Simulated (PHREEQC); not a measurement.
PHREEQC input (ion-association model, phreeqc.dat):

```
SOLUTION 1
  temp 25
  units mol/kgw
  pH 7 charge
  Cl 0.15
  S(6) 0.16017
  Cu(2) 0.00017
  Mg 0.16
END
```

Output (species under 1e-08 mol/kgw left out):

```
Initial solution 1.

-----------------------------Solution composition------------------------------

	Elements           Molality       Moles

	Cl                1.500e-01   1.500e-01
	Cu(2)             1.700e-04   1.700e-04
	Mg                1.600e-01   1.600e-01
	S(6)              1.602e-01   1.602e-01

----------------------------Description of solution----------------------------

                                       pH  =   1.201      Charge balance
                                       pe  =   4.000
    Specific Conductance (µS/cm,  25°C)  = 40477
                        Density (g/cm³)  =   1.01731
                               Volume (L)  =   1.00732
                        Activity of water  =   0.992
                 Ionic strength (mol/kgw)  =   4.369e-01
                       Mass of water (kg)  =   1.000e+00
                 Total alkalinity (eq/kg)  =  -1.500e-01
                       Temperature (°C)  =  25.00
                  Electrical balance (eq)  =   4.523e-11
 Percent error, 100*(Cat-|An|)/(Cat+|An|)  =   0.00
                               Iterations  =  11
                                  Total H  = 1.111624e+02
                                  Total O  = 5.614690e+01

----------------------------Distribution of species----------------------------

                                               Log       Log       Log    mole V
   Species          Molality    Activity  Molality  Activity     Gamma  cm³/mol

   H+              8.178e-02   6.289e-02    -1.087    -1.201    -0.114      0.00
   H2O             5.551e+01   9.915e-01     1.744    -0.004     0.000     18.07
Cl            1.500e-01
   Cl-             1.500e-01   9.885e-02    -0.824    -1.005    -0.181     18.65
   CuCl+           1.187e-05   7.835e-06    -4.926    -5.106    -0.180      1.53
   CuCl2           3.761e-07   4.159e-07    -6.425    -6.381     0.044     31.02
Cu(2)         1.700e-04
   Cu+2            1.134e-04   2.945e-05    -3.945    -4.531    -0.586    -25.49
   CuSO4           4.434e-05   4.903e-05    -4.353    -4.309     0.044     13.09
   CuCl+           1.187e-05   7.835e-06    -4.926    -5.106    -0.180      1.53
   CuCl2           3.761e-07   4.159e-07    -6.425    -6.381     0.044     31.02
Mg            1.600e-01
   Mg+2            1.057e-01   3.140e-02    -0.976    -1.503    -0.527    -20.62
   MgSO4           5.429e-02   6.003e-02    -1.265    -1.222     0.044      5.84
S(6)          1.602e-01
   HSO4-           6.822e-02   4.986e-02    -1.166    -1.302    -0.136     40.83
   MgSO4           5.429e-02   6.003e-02    -1.265    -1.222     0.044      5.84
   SO4-2           3.762e-02   8.155e-03    -1.425    -2.089    -0.664     16.89
   CuSO4           4.434e-05   4.903e-05    -4.353    -4.309     0.044     13.09

------------------------------Saturation indices-------------------------------

  Phase               SI** log IAP   log K(298 K,   1 atm)

  H2(g)           -10.45    -13.55   -3.10  H2
  H2O(g)           -1.51     -0.00    1.50  H2O
  O2(g)           -62.39    -65.28   -2.89  O2

**For a gas, SI = log10(fugacity). Fugacity = pressure * phi / 1 atm.
  For ideal gases, phi = 1.
```

No solid was allowed to form. Rows of some solids may be left out of the saturation table. The pe isn't typed and stays at its default of 4, so the indices of metals, sulfur and redox gases mean little.
